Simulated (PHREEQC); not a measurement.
Dissolve 0.0041 mol/kgw ZnSO4 at 85 °C. Closed to the air; pH follows from the charge balance.

Equilibrium calculation in PHREEQC: ion-association model, wateq4f.dat.

Give the saturation index SI = log(IAP/K) of Zincite(c) (ZnO), Goslarite (ZnSO4:7H2O), before anything precipitates. Which could form?

Zincite(c) -0.89; Goslarite -3.93. All of them are undersaturated. (pH 5.15.)

At this temperature some constants are extrapolated from 25 °C, and those without enthalpy data are left unchanged.
